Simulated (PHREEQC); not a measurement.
Alkaline etch or developer

Make-up at 20 °C: 0.026 mol/kgw TMAH, 0.00021 mol/kgw Na2SiO3 and 0.23 mol/kgw K2CO3. Closed to the air; pH follows from the charge balance.

The numbers come from PHREEQC with the ion-association model, phreeqc.dat.

### Question
Give the saturation index SI = log(IAP/K) of Chalcedony (SiO2), Quartz (SiO2), SiO2(a) (SiO2), before anything precipitates. Which could form?

### Answer
Chalcedony -2.86; Quartz -2.42; SiO2(a) -3.72. All of them are undersaturated. (pH 12.38.)

The ionic strength is past about 0.7 mol/kgw, beyond the range of this activity model, so the values are rough. (CH3)4N+ isn't in the database: it is added as a free cation with an ion size of 4 Å.
